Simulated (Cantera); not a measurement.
A closed system holds: 1 mol SiHCl3, 0.14 mol CH4, a varied amount of H2, held at 4.90 mbar.

Cantera equilibrium calculation (NASA polynomials, part measured and part estimated; ideal gas, pure solids and liquids). Candidate condensed phases: C, C6H6, C7H8, C8H18, Si, SiC; 109 gas species. The tables' values for SiCl3 are old estimates. The numbers say what is thermodynamically allowed, not how fast it happens.

Stable condensed phases, one row left out:

```
T in K \ n(H2) in mol
          45  72  98 120 150 180 200 230
   2350    A   A   A   A   A   A   A   A
   2325    A   A   A   A   A   A   A   A
   2300    A   A   A   A   A   A   A   A
   2275    A   A   A   A   A   A   A   A
   2250    A   A   A   A   A   A   A   A
   2225    A   A   A   A   A   A   A   A
   2175    B   A   A   A   A   A   A   A
   2150    B   B   A   A   A   A   A   A
   2125    B   B   B   A   A   A   A   A
```

A: gas only; B: SiC.

### Question
Give the row for 2200 K.

### Answer
45: gas only; 72: gas only; 98: gas only; 120: gas only; 150: gas only; 180: gas only; 200: gas only; 230: gas only.
